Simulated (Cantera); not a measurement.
A freely propagating, adiabatic, planar premixed flame of C₂H₆ : O₂ : N₂ = 1 : 2.5 : 9.4 (molar parts), equivalence ratio 1.4, unburnt at 300 K and 1.97 atm; mixture-averaged transport, grid criteria slope 0.08 and curve 0.16, no radiation.

Detailed kinetics in Cantera: GRI-Mech 3.0 (53 species, 325 reactions). Burning velocities carry a grid error of a few per cent, more on coarse grids.

Problem. What does this change do: C2H6 1 to 0.79 parts?

Solution. 
```
quantity                     before      after
------------------------  ---------  ---------
laminar burning velocity  20.4 cm/s  37.3 cm/s
thermal thickness          0.340 mm   0.209 mm
peak x(C₂H)                 2.12e-6    2.20e-6
```

Problem. What does this change do: N2 9.4 to 12 parts?

Solution. 
| quantity | before | after |
|---|---|---|
| laminar burning velocity | 20.4 cm/s | 9.06 cm/s |
| thermal thickness | 0.340 mm | 0.668 mm |
| peak x(C₂H) | 2.12e-6 | 3.17e-7 |
